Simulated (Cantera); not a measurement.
Source: NASA polynomial tables (part measured, part estimated), evaluated in Cantera. Values are per mole of reaction as written; species without (g) are pure solids or liquids, kept so even where they would boil at 1 bar.

6 CsOH ⇌ 3 H2O(g) + 6 Cs + O3(g)

```tsv
T (K)	ΔH° (kJ)	ΔS° (J/K)	ΔG° (kJ)	log10 K	condensed phases
425	?	?	?	?	CsOH(s), Cs(l)
525	?	?	?	?	CsOH(s), Cs(l)
625	1815.4	535.7	1480.6	-123.74	CsOH(l), Cs(l)
725	?	?	?	?	CsOH(l), Cs(l)
825	?	?	?	?	CsOH(l), Cs(l)
925	1771.9	478.6	1329.1	-75.05	CsOH(l), Cs(l)
1025	1758.6	465.1	1282.0	-65.33	CsOH(l), Cs(l)
```

Complete the blanks.


- 425, ΔH° (kJ): 1909.5
- 425, ΔS° (J/K): 714.2
- 425, ΔG° (kJ): 1606.0
- 425, log10 K: -197.38
- 525, ΔH° (kJ): 1858.6
- 525, ΔS° (J/K): 609.8
- 525, ΔG° (kJ): 1538.4
- 525, log10 K: -153.06
- 725, ΔH° (kJ): 1800.5
- 725, ΔS° (J/K): 513.6
- 725, ΔG° (kJ): 1428.2
- 725, log10 K: -102.89
- 825, ΔH° (kJ): 1785.9
- 825, ΔS° (J/K): 494.7
- 825, ΔG° (kJ): 1377.8
- 825, log10 K: -87.23
